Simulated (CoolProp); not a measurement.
R1234ze(E) at 298.15 K and 2.76 MPa flows at 1.1 m/s in a round tube of 25 mm bore and 0.25 µm roughness, fully developed (64/Re and Nu = 3.66 if laminar; Colebrook and Gnielinski if turbulent). Each further row changes one setting.

Values from CoolProp's reference Helmholtz-energy equation of state, Thol 2016.

| case | Reynolds number | Darcy friction factor | pressure drop (Pa/m) | heat-transfer coefficient (W/(m² K)) | mass flow (kg/h) |
|---|---|---|---|---|---|
| as stated | 164000 | 0.0163 | [?] | [?] | [?] |
| velocity 2.2 m/s | 328000 | 0.0143 | [?] | 3680 | 4570 |
| diameter 50 mm | 328000 | 0.0143 | [?] | 1840 | 9130 |

**Question.** Some entries are withheld; supply them.

**Answer.** 
- as stated, pressure drop (Pa/m): 464
- as stated, heat-transfer coefficient (W/(m² K)): 2040
- as stated, mass flow (kg/h): 2280
- velocity 2.2 m/s, pressure drop (Pa/m): 1630
- diameter 50 mm, pressure drop (Pa/m): 203

Viscosity comes from a separate model (Bell 2016), an estimate that may be off by 10 % or more. Thermal conductivity comes from a separate model (Perkins 2011).
